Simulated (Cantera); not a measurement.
Predominance diagram of V at 725 K against the partial pressures of O2 and N2 (log10, bar). Standard-state values (1 bar) from the NASA 1993 polynomials, evaluated with Cantera. Candidates: V(s), VN(s), VO(s), V2O3(s), V2O4(s), V2O5(s). Only these pure phases compete in this equilibrium. VN, VO: taken at fixed stoichiometry. Not in the tables: V3O5 to V6O13, V2N.

Q: Which phase is stable at these pairs, and which metal-bearing vapour leads over it? (-52, -6.4); (-24, -25.6); (-12, -28.8); (-40, -3.2); (-8, -22.4); (-28, -25.6); (-20, -6.4)

A: 
```csv
log p(O2),log p(N2),phase,chief vapour,log p (bar)
-52,-6.4,VN(s),V,-37.1
-24,-25.6,V2O3(s),VO2,-24.8
-12,-28.8,V2O4(s),VO2,-24.2
-40,-3.2,VN(s),VO2,-31.3
-8,-22.4,V2O5(s),VO2,-24.3
-28,-25.6,V2O3(s),VO2,-25.8
-20,-6.4,V2O4(s),VO2,-24.2
```
